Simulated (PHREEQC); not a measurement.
Predominance of As at 10 °C: total As 7e-05 mol/kgw, in an inert sodium salt; pH is set by adding NaOH or an inert acid, and the ionic strength runs from 0.010 to 0.13 mol/kgw over the map. No CO2 enters from the air. The second axis is pe, inside the stability field of water, with full redox equilibrium. Solids allowed: Arsenolite, As_native. Others were left out.  Each point names the form that holds most of the As.

All values are PHREEQC results (ion-association model, wateq4f.dat), not measurements.

Question: At pe = 6.5, how does the predominant form change with pH (grid from 1 to 13, step 1)?

Answer: H3AsO3 (aq) at pH 1 to 3; H2AsO4- at pH 4 to 7; HAsO4-2 at pH 8 to 11; AsO4-3 at pH 12 to 13.

Question: At pe = -2.5, how does the predominant form change with pH (grid from 3 to 13, step 1)?

Answer: As_native (solid) at pH 3 to 5; H3AsO3 (aq) at pH 6 to 8; HAsO4-2 at pH 9 to 11; AsO4-3 at pH 12 to 13.

Phases and species missing from the database can't appear, and slow reactions may keep a real system off this map. Constants without temperature data keep their 25 °C values here.
